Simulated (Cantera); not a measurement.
A perfectly stirred reactor is fed with C2H6 : O2 : N2 = 0.0037 : 0.022 : 1 (molar parts), equivalence ratio 0.59, at 2.27 atm; it is held at 1000 K, and followed from long to short residence time.

Detailed kinetics in Cantera: GRI-Mech 3.0 (53 species, 325 reactions).

Task: What does this change do: pressure from 2.27 atm to 3.06 atm?

Result: 
```csv
quantity,before,after
x(C2H6) at τ = 1.90 s,4.97e-5,4.80e-5
x(O2) at τ = 1.90 s,0.0104,0.0103
x(NO) at τ = 1.90 s,4.66e-11,3.28e-11
x(OH) at τ = 1.90 s,2.20e-7,1.73e-7
x(CH2O) at τ = 1.90 s,9.94e-6,9.35e-6
x(C2H6) at τ = 50.0 ms,0.00361,0.000994
x(O2) at τ = 50.0 ms,0.0214,0.0181
x(NO) at τ = 50.0 ms,<1e-12,<1e-12
x(OH) at τ = 50.0 ms,3.37e-11,2.36e-7
x(CH2O) at τ = 50.0 ms,1.80e-7,6.86e-5
```

Task: What does this change do: pressure from 2.27 atm to 4.34 atm?

Result: 
```csv
quantity,before,after
x(C2H6) at τ = 1.90 s,4.97e-5,4.47e-5
x(O2) at τ = 1.90 s,0.0104,0.0102
x(NO) at τ = 1.90 s,4.66e-11,2.25e-11
x(OH) at τ = 1.90 s,2.20e-7,1.35e-7
x(CH2O) at τ = 1.90 s,9.94e-6,8.46e-6
x(C2H6) at τ = 50.0 ms,0.00361,0.000688
x(O2) at τ = 50.0 ms,0.0214,0.0169
x(NO) at τ = 50.0 ms,<1e-12,<1e-12
x(OH) at τ = 50.0 ms,3.37e-11,2.72e-7
x(CH2O) at τ = 50.0 ms,1.80e-7,6.52e-5
```
